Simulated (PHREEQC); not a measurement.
**Acid mine or pickling water**

Synthetic water in mmol/kgw, 25 °C, pH 1.97:

```csv
constituent,mmol/kgw
Na,54.9
K,15.1
Ca,5.57
Mg,22
Cl,22.8
S(6),62.8
Sr,0.135
```

Valence states are taken as typed.

Computed with PHREEQC (Pitzer model, pitzer.dat).

```json
{
 "ionic_strength": "0.214 mol/kgw",
 "specific_conductance": "15700 µS/cm",
 "density": "1.005 g/cm³",
 "osmotic_coefficient": "0.800",
 "total_alkalinity": "-29.2 meq/kg",
 "charge_balance_error": "2.3 %"
}
```

```json
[
 {"species": "Na+", "molality": "0.0549", "activity": "0.0404", "log γ": "-0.133"},
 {"species": "SO4-2", "molality": "0.0486", "activity": "0.0100", "log γ": "-0.686"},
 {"species": "Cl-", "molality": "0.0228", "activity": "0.0162", "log γ": "-0.148"},
 {"species": "Mg+2", "molality": "0.0220", "activity": "0.00528", "log γ": "-0.620"},
 {"species": "K+", "molality": "0.0151", "activity": "0.0109", "log γ": "-0.143"},
 {"species": "H+", "molality": "0.0150", "activity": "0.0107", "log γ": "-0.148"},
 {"species": "HSO4-", "molality": "0.0141", "activity": "0.0102", "log γ": "-0.140"}
]
```

Precipitation was switched off in this run. The solution is supersaturated, for example in Celestite, so a real one may precipitate; this is no full list. Complexes and solids missing from the database can't appear.
